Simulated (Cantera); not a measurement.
Feed: 1 mol CH3SiCl3, a varied amount of H2, equilibrated at 0.600 bar.

These are equilibrium values from Cantera (NASA tables, ideal gas, pure condensed phases), not measurements of a reactor. Candidate condensed phases: C, C6H6, C7H8, C8H18, Si, SiC; 109 gas species. The feed counts by its element totals alone. Mutual solubility and eutectic melting of coexisting phases are not modelled. The tables' values for SiCl3 are old estimates. Equilibrium is a limit: real reactors are often held back by kinetics, nucleation or transport.

Stable condensed phases, one row left out:

```
T in K \ n(H2) in mol
           55   98  170  310  540  950 1700
   2450     A    A    A    B    B    B    B
   2350     A    A    A    A    A    B    B
   2250     A    A    A    A    A    A    B
   2150     A    A    A    A    A    A    A
   2050     A    A    A    A    A    A    A
   1950     A    A    A    A    A    A    A
   1850     A    A    A    A    A    A    A
   1750     A    A    A    A    A    A    A
   1650     A    A    A    A    A    A    A
   1550     A    A    A    A    A    A    A
   1450     A    A    A    A    A    A    A
   1350     A    A    A    A    A    A    C
   1150     A    A    A    A    A    A    A
```

A: SiC; B: gas only; C: Si + SiC.

**Question.** Give the row for 1250 K.

**Answer.** 55: SiC; 98: SiC; 170: SiC; 310: SiC; 540: SiC; 950: SiC; 1700: Si + SiC.
